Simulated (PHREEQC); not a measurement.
PHREEQC input (ion-association model, phreeqc.dat):

```
SOLUTION 1
  temp 25
  units mol/kgw
  pH 7 charge
  Cl 0.0026
  Ca 0.0013
  F 5.4e-05
  Na 0.116054
  S(6) 0.058
END
```

Output (species under 1e-08 mol/kgw left out):

```
Initial solution 1.

-----------------------------Solution composition------------------------------

	Elements           Molality       Moles

	Ca                1.300e-03   1.300e-03
	Cl                2.600e-03   2.600e-03
	F                 5.400e-05   5.400e-05
	Na                1.161e-01   1.161e-01
	S(6)              5.800e-02   5.800e-02

----------------------------Description of solution----------------------------

                                       pH  =   7.187      Charge balance
                                       pe  =   4.000
    Specific Conductance (µS/cm,  25°C)  = 9794
                        Density (g/cm³)  =   1.00455
                               Volume (L)  =   1.00382
                        Activity of water  =   0.997
                 Ionic strength (mol/kgw)  =   1.587e-01
                       Mass of water (kg)  =   1.000e+00
                 Total alkalinity (eq/kg)  =  -1.341e-17
                       Temperature (°C)  =  25.00
                  Electrical balance (eq)  =   1.567e-13
 Percent error, 100*(Cat-|An|)/(Cat+|An|)  =   0.00
                               Iterations  =   5
                                  Total H  = 1.110124e+02
                                  Total O  = 5.573822e+01

----------------------------Distribution of species----------------------------

                                               Log       Log       Log    mole V
   Species          Molality    Activity  Molality  Activity     Gamma  cm³/mol

   OH-             2.139e-07   1.552e-07    -6.670    -6.809    -0.139     -3.59
   H+              8.062e-08   6.503e-08    -7.094    -7.187    -0.093      0.00
   H2O             5.551e+01   9.971e-01     1.744    -0.001     0.000     18.07
Ca            1.300e-03
   Ca+2            6.788e-04   2.326e-04    -3.168    -3.633    -0.465    -17.29
   CaSO4           6.212e-04   6.443e-04    -3.207    -3.191     0.016      7.50
Cl            2.600e-03
   Cl-             2.600e-03   1.905e-03    -2.585    -2.720    -0.135     18.41
F             5.400e-05
   F-              5.228e-05   3.793e-05    -4.282    -4.421    -0.139     -0.97
   NaF             1.721e-06   1.785e-06    -5.764    -5.748     0.016      7.26
Na            1.161e-01
   Na+             1.077e-01   8.177e-02    -0.968    -1.087    -0.119     -0.99
   NaSO4-          8.396e-03   6.383e-03    -2.076    -2.195    -0.119     17.09
   NaF             1.721e-06   1.785e-06    -5.764    -5.748     0.016      7.26
S(6)          5.800e-02
   SO4-2           4.898e-02   1.558e-02    -1.310    -1.808    -0.498     15.90
   NaSO4-          8.396e-03   6.383e-03    -2.076    -2.195    -0.119     17.09
   CaSO4           6.212e-04   6.443e-04    -3.207    -3.191     0.016      7.50
   HSO4-           1.301e-07   9.848e-08    -6.886    -7.007    -0.121     40.61

------------------------------Saturation indices-------------------------------

  Phase               SI** log IAP   log K(298 K,   1 atm)

  Fluorite         -1.88    -12.48  -10.60  CaF2
  Gypsum           -0.86     -5.44   -4.58  CaSO4:2H2O
  H2(g)           -22.42    -25.52   -3.10  H2
  H2O(g)           -1.50     -0.00    1.50  H2O
  Halite           -5.38     -3.81    1.57  NaCl
  O2(g)           -38.44    -41.34   -2.89  O2

**For a gas, SI = log10(fugacity). Fugacity = pressure * phi / 1 atm.
  For ideal gases, phi = 1.
```

No solid was allowed to form. Rows of some solids may be left out of the saturation table. The pe isn't typed and stays at its default of 4, so the indices of metals, sulfur and redox gases mean little.
